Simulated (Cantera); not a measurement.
**Reactions in the system N-O-V**

Source: NASA polynomial tables (part measured, part estimated), evaluated in Cantera. Values are per mole of reaction as written; species without (g) are pure solids or liquids, kept so even where they would boil at 1 bar. VN, VO: taken at fixed stoichiometry.

3 V + NO2(g) → VN + 2 VO

```tsv
T (K)	ΔH° (kJ)	ΔS° (J/K)	ΔG° (kJ)	log10 K
1373	-1083.8	-170.3	-850.0	32.34
1473	-1080.3	-167.9	-833.1	29.54
1573	-1076.8	-165.6	-816.4	27.11
1673	-1073.3	-163.4	-799.9	24.98
1773	-1069.7	-161.3	-783.7	23.09
```

2 V2O3 + 2 NO2(g) → N2(g) + 2 V2O5

```json
[
 {"T (K)": "1373", "ΔH° (kJ)": "-582.2", "ΔS° (J/K)": "-59.4", "ΔG° (kJ)": "-500.8", "log10 K": "19.05"},
 {"T (K)": "1473", "ΔH° (kJ)": "-581.9", "ΔS° (J/K)": "-59.1", "ΔG° (kJ)": "-494.8", "log10 K": "17.55"},
 {"T (K)": "1573", "ΔH° (kJ)": "-582.3", "ΔS° (J/K)": "-59.3", "ΔG° (kJ)": "-488.9", "log10 K": "16.24"},
 {"T (K)": "1673", "ΔH° (kJ)": "-583.3", "ΔS° (J/K)": "-60.0", "ΔG° (kJ)": "-482.9", "log10 K": "15.08"},
 {"T (K)": "1773", "ΔH° (kJ)": "-585.1", "ΔS° (J/K)": "-61.0", "ΔG° (kJ)": "-476.9", "log10 K": "14.05"}
]
```

2 VO + 3 N(g) → NO2(g) + 2 VN

| T (K) | ΔH° (kJ) | ΔS° (J/K) | ΔG° (kJ) | log10 K |
|---|---|---|---|---|
| 1373 | -982.8 | -266.4 | -617.0 | 23.47 |
| 1473 | -985.2 | -268.1 | -590.3 | 20.93 |
| 1573 | -987.7 | -269.8 | -563.4 | 18.71 |
| 1673 | -990.2 | -271.3 | -536.3 | 16.74 |
| 1773 | -992.8 | -272.8 | -509.1 | 15.00 |
